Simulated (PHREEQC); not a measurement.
PHREEQC input (ion-association model, wateq4f.dat):

```
SOLUTION 1
  temp 55
  units mol/kgw
  pH 7 charge
  S(6) 0.24
  Cu(2) 0.24
  B 0.0535
  F 0.014
END
```

Output:

```
Initial solution 1.

-----------------------------Solution composition------------------------------

	Elements           Molality       Moles

	B                 5.350e-02   5.350e-02
	Cu(2)             2.400e-01   2.400e-01
	F                 1.400e-02   1.400e-02
	S(6)              2.400e-01   2.400e-01

----------------------------Description of solution----------------------------

                                       pH  =   3.141      Charge balance
                                       pe  =   4.000
                        Activity of water  =   0.993
                 Ionic strength (mol/kgw)  =   4.421e-01
                       Mass of water (kg)  =   1.000e+00
                 Total alkalinity (eq/kg)  =  -1.400e-02
                       Temperature (°C)  =  55.00
                  Electrical balance (eq)  =   1.103e-12
 Percent error, 100*(Cat-|An|)/(Cat+|An|)  =   0.00
                               Iterations  =  12
                                  Total H  = 1.111727e+02
                                  Total O  = 5.661960e+01

----------------------------Distribution of species----------------------------

                                               Log       Log       Log    mole V
   Species          Molality    Activity  Molality  Activity     Gamma  cm³/mol

   H+              9.519e-04   7.223e-04    -3.021    -3.141    -0.120      0.00
   OH-             1.548e-10   9.717e-11    -9.810   -10.012    -0.202     (0)
   H2O             5.551e+01   9.931e-01     1.744    -0.003     0.000     18.28
B             5.350e-02
   H3BO3           4.962e-02   5.494e-02    -1.304    -1.260     0.044     (0)
   BF2(OH)2-       1.881e-03   1.105e-03    -2.726    -2.957    -0.231     (0)
   BF4-            1.315e-03   7.726e-04    -2.881    -3.112    -0.231     (0)
   BF3OH-          6.474e-04   3.803e-04    -3.189    -3.420    -0.231     (0)
   BF(OH)3-        3.520e-05   2.068e-05    -4.453    -4.685    -0.231     (0)
   H2BO3-          1.225e-07   7.198e-08    -6.912    -7.143    -0.231     (0)
Cu(2)         2.400e-01
   CuSO4           1.282e-01   1.420e-01    -0.892    -0.848     0.044     (0)
   Cu+2            1.112e-01   2.689e-02    -0.954    -1.570    -0.616     (0)
   CuF+            6.220e-04   4.464e-04    -3.206    -3.350    -0.144     (0)
   Cu2(OH)2+2      3.375e-06   8.953e-07    -5.472    -6.048    -0.576     (0)
   CuOH+           5.729e-07   3.697e-07    -6.242    -6.432    -0.190     (0)
   Cu(OH)2         9.591e-10   1.062e-09    -9.018    -8.974     0.044     (0)
   Cu(OH)3-        1.226e-19   8.797e-20   -18.912   -19.056    -0.144     (0)
   Cu(OH)4-2       9.096e-29   2.413e-29   -28.041   -28.617    -0.576     (0)
F             1.400e-02
   BF2(OH)2-       1.881e-03   1.105e-03    -2.726    -2.957    -0.231     (0)
   BF4-            1.315e-03   7.726e-04    -2.881    -3.112    -0.231     (0)
   HF              1.230e-03   1.362e-03    -2.910    -2.866     0.044     (0)
   F-              1.132e-03   7.106e-04    -2.946    -3.148    -0.202     (0)
   BF3OH-          6.474e-04   3.803e-04    -3.189    -3.420    -0.231     (0)
   CuF+            6.220e-04   4.464e-04    -3.206    -3.350    -0.144     (0)
   BF(OH)3-        3.520e-05   2.068e-05    -4.453    -4.685    -0.231     (0)
   HF2-            6.746e-06   4.235e-06    -5.171    -5.373    -0.202     (0)
   H2F2            1.395e-06   1.544e-06    -5.856    -5.811     0.044     (0)
H(0)          5.086e-18
   H2              2.543e-18   2.816e-18   -17.595   -17.550     0.044     (0)
O(0)          0.000e+00
   O2              0.000e+00   0.000e+00   -48.533   -48.489     0.044     (0)
S(6)          2.400e-01
   CuSO4           1.282e-01   1.420e-01    -0.892    -0.848     0.044     (0)
   SO4-2           1.071e-01   2.142e-02    -0.970    -1.669    -0.699     (0)
   HSO4-           4.695e-03   3.104e-03    -2.328    -2.508    -0.180     (0)

------------------------------Saturation indices-------------------------------

  Phase               SI** log IAP   log K(328 K,   1 atm)

  Antlerite        -2.12      6.17    8.29  Cu3(OH)4SO4
  Brochantite      -4.46     10.88   15.34  Cu4(OH)6SO4
  Chalcanthite     -0.71     -3.25   -2.54  CuSO4:5H2O
  Cu(OH)2          -2.91      4.71    7.62  Cu(OH)2
  CuF2             -6.35     -7.87   -1.51  CuF2
  CuF2:2H2O        -3.08     -7.87   -4.79  CuF2:2H2O
  CuOCuSO4         -7.68      1.47    9.15  CuO:CuSO4
  CuSO4            -5.03     -3.24    1.79  CuSO4
  H2(g)           -14.28    -17.55   -3.27  H2
  H2O(g)           -0.81     -0.00    0.80  H2O
  Langite          -3.26     10.88   14.14  Cu4(OH)6SO4:H2O
  O2(g)           -45.44    -48.49   -3.05  O2
  Tenorite         -1.89      4.71    6.60  CuO

**For a gas, SI = log10(fugacity). Fugacity = pressure * phi / 1 atm.
  For ideal gases, phi = 1.
```

Precipitation was switched off in this run. Species that the database lacks are ignored. Constants without temperature data keep their 25 °C values here. Real BF4- forms and hydrolyses slowly; the run takes it at equilibrium. Rows of some solids may be left out of the saturation table. The pe isn't typed and stays at its default of 4, so the indices of metals, sulfur and redox gases mean little. Solids whose constants lack an enthalpy keep their 25 °C log K in the table.
